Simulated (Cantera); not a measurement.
# SiH4 + N2O (silicon oxide and oxynitride deposition)

Charge: 1 mol SiH4, a varied amount of N2O, held at 77.0 mbar.

Equilibrium computed with Cantera from the NASA thermochemical tables; the gas is ideal and each condensed phase is pure. Candidate condensed phases: H2O, Si, SiO2, Si2N2O, Si3N4; 35 gas species. Mutual solubility and eutectic melting of coexisting phases are not modelled. The tables hold silica as quartz up to 1696 K and as liquid above; real silica turns to tridymite and cristobalite and melts near 1996 K. The numbers say what is thermodynamically allowed, not how fast it happens.

Question: Map the stable condensed phases over T = 575, 725, 875, 1025, 1175, 1325, 1475, 1625, 1775, 1925, 2075 K and n(N2O) in mol = 0.65, 1, 1.6, 2.4, 3.8, 5.9, 9.3, 14.

Answer: 
```
T in K \ n(N2O) in mol
         0.65    1  1.6  2.4  3.8  5.9  9.3   14
   2075     A    B    C    C    C    C    C    C
   1925     D    B    C    C    C    C    C    C
   1775     E    E    E    C    C    C    C    C
   1625     E    E    E    C    C    C    C    C
   1475     E    E    E    C    C    C    C    C
   1325     E    E    E    C    C    C    C    C
   1175     E    E    E    C    C    C    C    C
   1025     E    E    E    C    C    C    C    C
    875     E    E    E    C    C    C    C    C
    725     E    E    E    C    C    C    C    C
    575     E    E    E    C    C    C    C    C
```
A: Si; B: gas only; C: SiO2; D: Si + Si2N2O; E: SiO2 + Si2N2O.
